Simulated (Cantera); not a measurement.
Cantera run:

```python
import numpy as np
import cantera as ct

gas_names = """
    C CCL CCL2 CCL3 CCL4 CH CHCL CHCL3 CH2 CH2CL2 CH3 CH3CL CH4 C2 C2CL2 C2CL4 C2CL6 C2H C2HCL
    C2H2,acetylene C2H2,vinylidene C2H3,vinyl C2H4 C2H5 C2H6 C3 C3H3,propargyl C3H4,allene C3H4,propyne
    C3H4,cyclo- C3H5,allyl C3H6,propylene C3H6,cyclo- C3H7,n-propyl C3H7,i-propyl C3H8 C4 C4H2
    C4H4,1,3-cyclo- C4H6,butadiene C4H6,2-butyne C4H6,cyclo- C4H8,1-butene C4H8,cis2-buten
    C4H8,tr2-butene C4H8,isobutene C4H8,cyclo- C4H9,n-butyl C4H9,i-butyl C4H9,s-butyl C4H9,t-butyl
    C4H10,isobutane C4H10,n-butane C5 C5H6,1,3cyclo- C5H8,cyclo- C5H10,1-pentene C5H10,cyclo-
    C5H11,pentyl C5H11,t-pentyl C5H12,n-pentane C5H12,i-pentane CH3C(CH3)2CH3 C6H2 C6H5,phenyl C6H6
    C6H10,cyclo- C6H12,1-hexene C6H12,cyclo- C6H13,n-hexyl C7H7,benzyl C7H8 C7H14,1-heptene
    C7H15,n-heptyl C7H16,n-heptane C8H8,styrene C8H10,ethylbenz C8H16,1-octene C8H17,n-octyl
    C8H18,isooctane C8H18,n-octane C9H19,n-nonyl C10H8,naphthale C10H21,n-decyl C12H9,o-bipheny
    C12H10,bipheny CL CL2 H HCL H2 Si SiC SiC2 SiC4H12 SiCL SiCL2 SiCL3 SiCL4 SiH SiHCL3 SiH2 SiH2CL2
    SiH3 SiH3CL SiH4 Si2 Si2C Si3
""".split()
cond_names = """
    C(gr) C6H6(L) C7H8(L) C8H18(L),n-octa Si(cr) Si(L) SiC(b)
""".split()


def load(file, names, dense=False):
    # The tables refer to 1 bar. Condensed volumes are neglected.
    table = {s.name: s for s in ct.Species.list_from_file(file)}
    out = []
    for n in names:
        d = dict(table[n].input_data)
        d["thermo"] = dict(d["thermo"], **{"reference-pressure": 1e5})
        if dense:
            d["equation-of-state"] = {"model": "constant-volume", "density": "1e6 g/cm^3"}
        out.append(ct.Species.from_dict(d))
    return out


gas = ct.Solution(thermo="ideal-gas", species=load("nasa_gas.yaml", gas_names))
cond = {s.name: ct.Solution(thermo="fixed-stoichiometry", species=[s], name=s.name)
        for s in load("nasa_condensed.yaml", cond_names, dense=True)}
atoms = {
    '(CH3)2SiCl2': {'C': 2, 'H': 6, 'Si': 1, 'CL': 2},
    'C2H4': {'C': 2, 'H': 4},
    'H2': {'H': 2},
}
top_T = {'C(gr)': 4500, 'SiC(b)': 3050}  # K; cautious upper limits of use, not melting points


def equilibrate(T, P, feed):
    n = {}
    for name, mol in feed.items():
        for a, k in atoms[name].items():
            n[a] = n.get(a, 0.0) + k * mol
    gas.TPX = T, P, n
    mass = sum(n.values()) * gas.mean_molecular_weight
    gas.equilibrate("TP")
    valid = [c for c in cond.values() if c.min_temp <= T <= top_T.get(c.name, c.max_temp)]
    mix = ct.Mixture([(gas, mass / gas.mean_molecular_weight)] + [(c, 0.0) for c in valid])
    mix.T, mix.P = T, P
    mix.equilibrate("TP", solver="vcs", rtol=1e-11, max_steps=5000)
    return mix


results = []
feed = {'(CH3)2SiCl2': 1, 'C2H4': 0.63, 'H2': 1}  # mol
T = 950  # K
for P in [100, 270, 720, 1900, 5200, 14000, 37000, 100000]:
    mix = equilibrate(T, P, feed)
    results.append((T, P, feed, dict(zip(mix.species_names, mix.species_moles))))

top = {s: max(r[3][s] / sum(r[3][g] for g in gas_names) for r in results) for s in gas_names}
cols = sorted((s for s in top if top[s] > 0.0001), key=lambda s: -top[s])[:7]
seen = [c for c in cond_names if any(r[3].get(c, 0) > 1e-12 for r in results)]
print("log10 of partial pressures in bar; condensed amounts in mol")
print(f"{'P/Pa':>10s}" + "".join(f"{s[:9]:>10s}" for s in cols + seen))
for T, P, feed, n in results:
    ng = sum(n[g] for g in gas_names)
    print(f"{P:10.4g}" + "".join(f"{np.log10(max(n[s] / ng * P / 1e5, 1e-99)):10.3f}" for s in cols)
          + "".join(f"{n.get(c, 0):10.4g}" for c in seen))
```

Result:

```
log10 of partial pressures in bar; condensed amounts in mol
      P/Pa        H2       HCL       CH4     SiCL4    SiHCL3     SiCL3     C(gr)    SiC(b)
       100    -3.123    -3.662    -7.021    -4.566    -6.366    -6.858     2.428     0.831
       270    -2.678    -3.301    -6.131    -4.013    -5.729    -6.444      2.48    0.7781
       720    -2.240    -2.954    -5.255    -3.499    -5.124    -6.058     2.526    0.7295
      1900    -1.809    -2.616    -4.393    -3.012    -4.543    -5.692     2.561    0.6865
      5200    -1.364    -2.272    -3.504    -2.523    -3.954    -5.325     2.577    0.6477
   1.4e+04    -0.932    -1.938    -2.641    -2.050    -3.384    -4.971     2.551    0.6147
   3.7e+04    -0.518    -1.615    -1.813    -1.589    -2.831    -4.625      2.44    0.5862
     1e+05    -0.115    -1.294    -1.006    -1.110    -2.270    -4.266     2.177      0.56
```

Method: chemical equilibrium by Gibbs-energy minimisation in Cantera with the NASA 1993 tables (ideal gas, pure condensed phases). The feed counts by its element totals alone. The tables' values for SiCl3 are old estimates; treat these amounts as uncertain.
